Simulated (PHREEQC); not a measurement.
Part of a PHREEQC output (ion-association model, phreeqc.dat) (species under 1e-09 mol/kgw left out):

```
Initial solution 1.

-----------------------------Solution composition------------------------------

	Elements           Molality       Moles

	Cl                2.114e-02   2.114e-02
	Fe(2)             7.100e-05   7.100e-05
	S(-2)             1.900e-04   1.900e-04

----------------------------Description of solution----------------------------

                                       pH  =   1.731      Charge balance
                                       pe  =   4.000
    Specific Conductance (µS/cm,  38°C)  = 10643
                        Density (g/cm³)  =   0.99335
                               Volume (L)  =   1.00748
                        Activity of water  =   0.999
                 Ionic strength (mol/kgw)  =   2.121e-02
                       Mass of water (kg)  =   1.000e+00
                 Total alkalinity (eq/kg)  =  -2.100e-02
                       Temperature (°C)  =  38.00
                  Electrical balance (eq)  =   7.104e-16
 Percent error, 100*(Cat-|An|)/(Cat+|An|)  =   0.00
                               Iterations  =   9
                                  Total H  = 1.110338e+02
                                  Total O  = 5.550622e+01

----------------------------Distribution of species----------------------------

                                               Log       Log       Log    mole V
   Species          Molality    Activity  Molality  Activity     Gamma  cm³/mol

   H+              2.100e-02   1.859e-02    -1.678    -1.731    -0.053      0.00
   H2O             5.551e+01   9.993e-01     1.744    -0.000     0.000     18.14
Cl            2.114e-02
   Cl-             2.114e-02   1.823e-02    -1.675    -1.739    -0.064     18.40
   FeCl+           1.180e-06   1.020e-06    -5.928    -5.991    -0.063     (0)
Fe(2)         7.100e-05
   Fe+2            6.982e-05   4.055e-05    -4.156    -4.392    -0.236    -21.12
   FeCl+           1.180e-06   1.020e-06    -5.928    -5.991    -0.063     (0)
S(-2)         1.900e-04
   H2S             1.900e-04   1.909e-04    -3.721    -3.719     0.002     37.21
   HS-             1.925e-09   1.657e-09    -8.716    -8.781    -0.065     21.13

------------------------------Saturation indices-------------------------------

  Phase               SI** log IAP   log K(311 K,   1 atm)

  FeS(ppt)         -7.53    -11.44   -3.92  FeS
  H2(g)           -11.54    -14.67   -3.13  H2
  H2O(g)           -1.18     -0.00    1.18  H2O
  H2S(g)           -2.55    -10.51   -7.97  H2S
  Mackinawite      -6.79    -11.44   -4.65  FeS
  O2(g)           -56.06    -59.03   -2.97  O2
  Pyrite            7.64    -10.49  -18.13  FeS2
  Sulfur            3.15      7.74    4.59  S

**For a gas, SI = log10(fugacity). Fugacity = pressure * phi / 1 atm.
  For ideal gases, phi = 1.
```

Problem. What share of the Fe does its main species hold, and what mean charge does dissolved Fe carry?

Solution. Fe+2 holds 98 % of the Fe; over all its species the charge per Fe is 1.98.

No solid was allowed to form. Constants without temperature data keep their 25 °C values here. Rows of some solids may be left out of the saturation table. The pe isn't typed and stays at its default of 4, so the indices of metals, sulfur and redox gases mean little. Solids whose constants lack an enthalpy keep their 25 °C log K in the table.
